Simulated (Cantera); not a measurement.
Dilute partial oxidation

An isothermal, constant-pressure homogeneous reactor starts with C2H4 : O2 : N2 = 0.0067 : 0.0021 : 1 (molar parts), equivalence ratio 9.6, at 1475 K and 500000 Pa.

Model: GRI-Mech 3.0 (53 species, 325 reactions), integrated in Cantera. GRI-Mech 3.0 was tuned for natural gas; its chemistry of ethylene as a main component is partial and can be far from experiment. GRI-Mech 3.0 stops at C3 and has no aromatics, soot or wall deposition, so with more carbon than oxygen in the feed, carbon stays in small species such as C2H2 where larger ones or solid carbon would form.

```
t (s)       x C2H4      x O2     x N2O     x C2H     x HO2    x CH2O
--------  --------  --------  --------  --------  --------  --------
2.00e-6    0.00664   0.00208    <1e-12    <1e-12  1.44e-11  3.01e-11
6.32e-6    0.00664   0.00208    <1e-12    <1e-12  1.62e-10  2.85e-10
2.00e-5    0.00664   0.00208    <1e-12    <1e-12   2.65e-9   4.47e-9
6.32e-5    0.00663   0.00208  1.99e-11  3.24e-11   2.86e-7   5.12e-7
0.000200   0.00425   0.00137   3.60e-9   5.88e-8   1.96e-6   3.34e-5
0.000632   0.00215  0.000685   5.62e-9   2.12e-8   5.98e-7   1.07e-5
0.00200   0.000884  0.000337   5.43e-9   8.84e-9   2.08e-7   2.98e-6
0.00632   0.000264  0.000154   3.51e-9   3.94e-9   6.61e-8   8.57e-7
0.0200     8.08e-5   5.89e-5   1.07e-9   1.77e-9   1.62e-8   2.53e-7
0.0632     5.34e-5   1.59e-5  1.07e-10  8.72e-10   2.69e-9   6.18e-8
0.200      5.13e-5   1.44e-6  6.67e-12  6.22e-10  1.90e-10   8.26e-9
0.632      5.18e-5   1.93e-9    <1e-12  5.97e-10    <1e-12   3.12e-9
2.00       5.32e-5    <1e-12    <1e-12  5.91e-10    <1e-12   2.71e-9
```
x: mole fraction; the columns are a selection and need not sum to one.

Equilibrium at this temperature and pressure: C2H4 4.72e-6, O2 <1e-12, N2O <1e-12, C2H 3.10e-11, HO2 <1e-12, CH2O 7.79e-11 (gas phase only).
